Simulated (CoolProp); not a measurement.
Properties of CF3OCH3 (HFE-143m) along the isotherm 127.85 °C.

Values from CoolProp's reference Helmholtz-energy equation of state, Akasaka 2012.

```
p (MPa)          phase  density (kg/m³)  cp (kJ/(kg K))  expansivity (1/kK)  fugacity coefficient
-------  -------------  ---------------  --------------  ------------------  --------------------
0.0228             gas           0.6854           1.091               2.511                0.9981
0.0334             gas            1.005           1.092               2.519                0.9973
0.0491             gas            1.479           1.093               2.531                0.9960
0.072              gas            2.173           1.094               2.548                0.9941
0.106              gas            3.209           1.096               2.574                0.9913
0.155              gas            4.711           1.099               2.612                0.9873
0.228              gas            6.973           1.104               2.670                0.9814
0.334              gas            10.31           1.111               2.758                0.9727
0.491              gas            15.37           1.121               2.895                0.9601
0.72               gas            23.01           1.137               3.111                0.9417
1.06               gas            35.01           1.164               3.475                0.9147
1.55               gas            53.90           1.211               4.116                0.8764
2.28               gas            86.67           1.305               5.464                0.8204
3.34               gas            150.5           1.560               9.269                0.7411
4.91     supercritical            352.7           3.197               33.02                0.6248
7.2      supercritical            668.8           2.227               12.51                0.4847
```

The peak of cp marks the crossing from liquid-like to gas-like fluid above the critical point.
